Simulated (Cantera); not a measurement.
Charge: 1 mol Al, a varied amount of CO, 1.3 mol N2, at 3.50 mbar.

Method: chemical equilibrium by Gibbs-energy minimisation in Cantera with the NASA 1993 tables (ideal gas, pure condensed phases). Candidate condensed phases: Al, AlN, Al2O3, C; 32 gas species. Mutual solubility and eutectic melting of coexisting phases are not modelled. Condensed phases not in the tables: aluminium oxynitride. The numbers say what is thermodynamically allowed, not how fast it happens.

Stable condensed phases, one row left out:

```
T in K \ n(CO) in mol
         0.22 0.66  1.1  1.5    2  2.4  2.8  3.3  3.7  4.2  4.6    5  5.5
   1950     A    A    A    A    A    A    A    A    A    A    A    A    A
   1850     A    A    A    A    A    A    A    A    A    A    A    A    A
   1750     B    B    B    B    B    B    B    B    B    B    B    B    B
   1650     B    B    B    B    B    B    B    B    B    B    B    B    B
   1550     B    B    B    B    B    C    C    C    C    C    C    D    D
   1450     B    C    C    C    C    D    D    D    D    D    D    D    D
   1250     C    C    C    C    D    D    D    D    D    D    D    D    D
   1150     C    C    C    C    D    D    D    D    D    D    D    D    D
   1050     C    C    C    C    D    D    D    D    D    D    D    D    D
    950     C    C    C    D    D    D    D    D    D    D    D    D    D
    850     C    C    C    D    D    D    D    D    D    D    D    D    D
    750     C    C    C    D    D    D    D    D    D    D    D    D    D
    650     C    C    C    D    D    D    D    D    D    D    D    D    D
```

A: AlN + C; B: AlN; C: AlN + Al2O3 + C; D: Al2O3 + C.

Question: Give the row for 1350 K.

Answer: 0.22: AlN + Al2O3 + C; 0.66: AlN + Al2O3 + C; 1.1: AlN + Al2O3 + C; 1.5: AlN + Al2O3 + C; 2: Al2O3 + C; 2.4: Al2O3 + C; 2.8: Al2O3 + C; 3.3: Al2O3 + C; 3.7: Al2O3 + C; 4.2: Al2O3 + C; 4.6: Al2O3 + C; 5: Al2O3 + C; 5.5: Al2O3 + C.
